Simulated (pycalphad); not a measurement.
All values are pycalphad results on the COST 507 light-alloy database (1999) (1 atm), not direct measurements. The database dates from 1999; later assessments differ in places, in temperatures and in the compounds included.

### Question
Which phases does Al-86 at.% Ta hold at 1818 K, with what compositions and amounts?

### Answer
SIGMA with 72.8 at.% Ta and BCC_A2 with 93.3 at.% Ta. The lever rule gives (86 − 72.8)/(93.3 − 72.8) = 0.64 of BCC_A2 and 0.36 of SIGMA.

### Question
Which phases does Al-47 at.% Ta hold at 585 K, with what compositions and amounts?

### Answer
AL3TA2_L with 40.0 at.% Ta and SIGMA with 60.5 at.% Ta. The lever rule gives (47 − 40.0)/(60.5 − 40.0) = 0.34 of SIGMA and 0.66 of AL3TA2_L.

### Question
Which phases does Al-50 at.% Ta hold at 1732 K, with what compositions and amounts?

### Answer
AL3TA2_H with 40.0 at.% Ta and SIGMA with 57.6 at.% Ta. The lever rule gives (50 − 40.0)/(57.6 − 40.0) = 0.57 of SIGMA and 0.43 of AL3TA2_H.

### Question
Which phases does Al-55 at.% Ta hold at 1860 K, with what compositions and amounts?

### Answer
LIQUID with 46.1 at.% Ta and SIGMA with 59.6 at.% Ta. The lever rule gives (55 − 46.1)/(59.6 − 46.1) = 0.66 of SIGMA and 0.34 of LIQUID.

Database names, with the compositions (at.%) that they take in these runs: SIGMA: Ta 57-73 Al 27-43; AL3TA2_H: Al 60 Ta 40; AL3TA2_L: Al 60 Ta 40. BCC_A2 is bcc.
